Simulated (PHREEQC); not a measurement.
PHREEQC input (ion-association model, phreeqc.dat):

```
SOLUTION 1
  temp 25
  units mol/kgw
  pH 7 charge
  P 0.0013
  K 0.0026
  N(-3) 0.25
END
```

Output (species under 1e-10 mol/kgw left out):

```
Initial solution 1.

-----------------------------Solution composition------------------------------

	Elements           Molality       Moles

	K                 2.600e-03   2.600e-03
	N(-3)             2.500e-01   2.500e-01
	P                 1.300e-03   1.300e-03

----------------------------Description of solution----------------------------

                                       pH  =  11.303      Charge balance
                                       pe  =   4.000
    Specific Conductance (µS/cm,  25°C)  = 890
                        Density (g/cm³)  =   0.99549
                               Volume (L)  =   1.00907
                        Activity of water  =   0.996
                 Ionic strength (mol/kgw)  =   6.579e-03
                       Mass of water (kg)  =   1.000e+00
                 Total alkalinity (eq/kg)  =   2.513e-01
                       Temperature (°C)  =  25.00
                  Electrical balance (eq)  =   2.722e-11
 Percent error, 100*(Cat-|An|)/(Cat+|An|)  =   0.00
                               Iterations  =  10
                                  Total H  = 1.117682e+02
                                  Total O  = 5.551363e+01

----------------------------Distribution of species----------------------------

                                               Log       Log       Log    mole V
   Species          Molality    Activity  Molality  Activity     Gamma  cm³/mol

   OH-             2.209e-03   2.025e-03    -2.656    -2.694    -0.038     -4.05
   H2O             5.551e+01   9.956e-01     1.744    -0.002     0.000     18.07
K             2.600e-03
   K+              2.596e-03   2.380e-03    -2.586    -2.623    -0.038      9.05
   KHPO4-          4.094e-06   3.767e-06    -5.388    -5.424    -0.036     38.16
N(-3)         2.500e-01
   NH3             2.476e-01   2.480e-01    -0.606    -0.606     0.001     24.42
   NH4+            2.368e-03   2.166e-03    -2.626    -2.664    -0.039     18.01
P             1.300e-03
   HPO4-2          1.136e-03   8.118e-04    -2.945    -3.091    -0.146      6.90
   PO4-3           1.596e-04   7.353e-05    -3.797    -4.134    -0.336    -22.83
   KHPO4-          4.094e-06   3.767e-06    -5.388    -5.424    -0.036     38.16
   H2PO4-          7.073e-08   6.508e-08    -7.150    -7.187    -0.036     33.26

------------------------------Saturation indices-------------------------------

  Phase               SI** log IAP   log K(298 K,   1 atm)

  H2(g)           -30.65    -33.76   -3.10  H2
  H2O(g)           -1.50     -0.00    1.50  H2O
  NH3(g)           -2.40     -0.61    1.80  NH3
  O2(g)           -21.98    -24.87   -2.89  O2

**For a gas, SI = log10(fugacity). Fugacity = pressure * phi / 1 atm.
  For ideal gases, phi = 1.
```

This is a speciation only: nothing precipitates in the calculation. Rows of some solids may be left out of the saturation table. The pe isn't typed and stays at its default of 4, so the indices of metals, sulfur and redox gases mean little.
